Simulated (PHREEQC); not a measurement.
Reverse-osmosis reject: an equilibrium model

A made-up water analysis in mg/kgw, 25 °C, pH 6.45:

```csv
constituent,mg/kgw
Na,1050
K,987
Ca,178
Mg,40
Cl,2780
S(6) as SO4,211
Alkalinity as HCO3,5.59
Br,88.9
Sr,221
```

Valence states are taken as typed.

Computed with PHREEQC (Pitzer model, pitzer.dat).

```json
{
  "ionic_strength": "0.0969 mol/kgw",
  "specific_conductance": "9470 µS/cm",
  "density": "1.001 g/cm³",
  "osmotic_coefficient": "0.917",
  "charge_balance_error": "2.4 %"
}
```

```
species  molality  activity   log γ
-------  --------  --------  ------
Cl-        0.0784    0.0604  -0.113
Na+        0.0457    0.0360  -0.104
K+         0.0252    0.0196  -0.110
Ca+2      0.00444   0.00160  -0.443
Sr+2      0.00252  0.000929  -0.434
SO4-2     0.00220  0.000618  -0.551
Mg+2      0.00165  0.000621  -0.424
Br-       0.00111  0.000861  -0.111
HCO3-     9.20e-5   7.64e-5  -0.080
CO2       5.90e-5   5.97e-5   0.005
H+        4.42e-7   3.55e-7  -0.096
```

This is a speciation only: nothing precipitates in the calculation. Examples of supersaturated solids here: Celestite. Others may be too.
